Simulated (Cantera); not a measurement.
A Cantera script and what it prints.

```python
import numpy as np
import cantera as ct

gas_names = """

""".split()
cond_names = """
    V(cr) V(L) V2O4(I) V2O4(II) V2O4(L) VO(s) VO(L)
""".split()


# ... load() reads the species with a 1 bar reference pressure and builds the phases ...
species = {s.name: s for s in load("nasa_gas.yaml", gas_names) + load("nasa_condensed.yaml", cond_names)}
# Each term lists the table entries of one substance; the one whose range holds T is used.
reactions = {
    '2 V + V2O4 = 4 VO':
        [(-2, ['V(cr)', 'V(L)']), (-1, ['V2O4(I)', 'V2O4(II)', 'V2O4(L)']), (4, ['VO(s)', 'VO(L)'])],
}


def pick(names, T):
    return next(species[n] for n in names if species[n].thermo.min_temp <= T <= species[n].thermo.max_temp)


results = []
for label, terms in reactions.items():
    print(label)
    print("     T/K   dH/kJ  dS/(J/K)   dG/kJ   log10 K")
    for T in [300, 2025, 2100, 2175, 2250, 2325, 2400, 2475, 2550]:
        used = [(nu, pick(names, T)) for nu, names in terms]
        dH = sum(nu * s.thermo.h(T) for nu, s in used) / 1e6
        dS = sum(nu * s.thermo.s(T) for nu, s in used) / 1e3
        dG = dH - T * dS / 1e3
        logK = -dG * 1e6 / (ct.gas_constant * T * np.log(10))
        results.append((label, T, dH, dS, dG, logK, [s.name for _, s in used]))
        print(f"{T:8g} {dH:8.1f} {dS:8.1f} {dG:8.1f} {logK:8.2f}")
```

It prints:

```
2 V + V2O4 = 4 VO
     T/K   dH/kJ  dS/(J/K)   dG/kJ   log10 K
     300   -299.9     -5.0   -298.4    51.95
    2025   -385.6    -59.4   -265.2     6.84
    2100   -169.4     45.4   -264.6     6.58
    2175   -173.0     43.7   -268.0     6.44
    2250   -222.7     21.0   -269.9     6.27
    2325   -226.8     19.2   -271.4     6.10
    2400   -230.9     17.4   -272.8     5.94
    2475   -235.1     15.7   -274.0     5.78
    2550   -239.2     14.1   -275.2     5.64
```

Cantera with NASA thermochemical tables; ideal gases at 1 bar, condensed phases pure. VO: taken at fixed stoichiometry. Condensed species are held in their standard states even where they would react or evaporate.
